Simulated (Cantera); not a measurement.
Input: 1 mol SiC, a varied amount of CO₂, 200 mol N₂, equilibrated at 1330 Pa.

These are equilibrium values from Cantera (NASA tables, ideal gas, pure condensed phases), not measurements of a reactor. Candidate condensed phases: C, Si, SiC, SiO₂, Si₂N₂O, Si₃N₄; 34 gas species. N₂ is the only nitrogen source here; it is nearly inert below about 1500 K, so the nitride shown seldom forms there in practice. Mutual solubility and eutectic melting of coexisting phases are not modelled. The tables hold silica as quartz up to 1696 K and as liquid above; real silica turns to tridymite and cristobalite and melts near 1996 K. The numbers say what is thermodynamically allowed, not how fast it happens.

Stable condensed phases, one row left out:

```
T in K \ n(CO₂) in mol
         0.079  0.13  0.22  0.36  0.59  0.97   1.6   2.6   4.3
   1598      A     B     C     C     C     C     D     E     E
   1548      B     C     C     C     C     C     D     E     E
   1498      C     C     C     C     C     C     F     F     E
   1448      C     C     C     G     H     H     F     F     E
   1398      G     G     G     H     H     H     F     F     E
   1298      I     I     I     H     H     H     F     F     E
   1248      I     I     I     H     H     H     F     F     E
   1198      I     I     I     H     H     H     F     F     E
   1148      I     I     I     H     H     H     F     F     E
   1098      I     I     I     H     H     H     F     F     E
```

A: SiC + Si₃N₄; B: SiC + Si₂N₂O + Si₃N₄; C: SiC + Si₂N₂O; D: Si₂N₂O; E: SiO₂; F: SiO₂ + Si₂N₂O; G: C + SiC + Si₂N₂O; H: C + Si₂N₂O; I: C + Si₂N₂O + Si₃N₄.

Problem. Give the row for 1348 K.

Solution. 0.079: C + Si₂N₂O + Si₃N₄; 0.13: C + Si₂N₂O + Si₃N₄; 0.22: C + Si₂N₂O + Si₃N₄; 0.36: C + Si₂N₂O; 0.59: C + Si₂N₂O; 0.97: C + Si₂N₂O; 1.6: SiO₂ + Si₂N₂O; 2.6: SiO₂ + Si₂N₂O; 4.3: SiO₂.
